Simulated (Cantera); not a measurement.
An isothermal, constant-pressure homogeneous reactor starts with 0.307 % C₂H₆, 0.811 % O₂, 98.9 % N₂, at 1423 K and 4.93 atm.

Detailed kinetics in Cantera: GRI-Mech 3.0 (53 species, 325 reactions).

x: mole fraction; the columns are a selection and need not sum to one.

```tsv
t (s)	x C₂H₆	x O₂	x CH₃	x CH₂O	x C₂H
3.00e-6	0.00306	0.00811	5.37e-6	6.93e-9	<1e-12
1.15e-5	0.00305	0.00811	1.93e-5	1.22e-7	<1e-12
4.38e-5	0.00280	0.00806	5.08e-5	1.00e-5	1.07e-11
0.000168	0.000669	0.00707	7.76e-5	8.68e-5	6.49e-9
0.000641	?	?	?	?	?
0.00245	<1e-12	1.67e-6	4.26e-9	4.75e-10	<1e-12
0.00936	<1e-12	2.73e-8	8.35e-10	7.26e-11	<1e-12
0.0358	<1e-12	1.27e-9	2.70e-10	2.92e-11	<1e-12
0.137	<1e-12	7.82e-11	8.01e-11	1.89e-11	<1e-12
0.523	<1e-12	6.70e-12	2.83e-11	1.64e-11	<1e-12
2.00	<1e-12	1.61e-12	1.60e-11	1.58e-11	<1e-12
```

**Question.** Fill in the missing entries.

**Answer.** 
- 0.000641, x C₂H₆: 2.32e-6
- 0.000641, x O₂: 0.00195
- 0.000641, x CH₃: 1.92e-5
- 0.000641, x CH₂O: 8.48e-6
- 0.000641, x C₂H: 7.51e-9
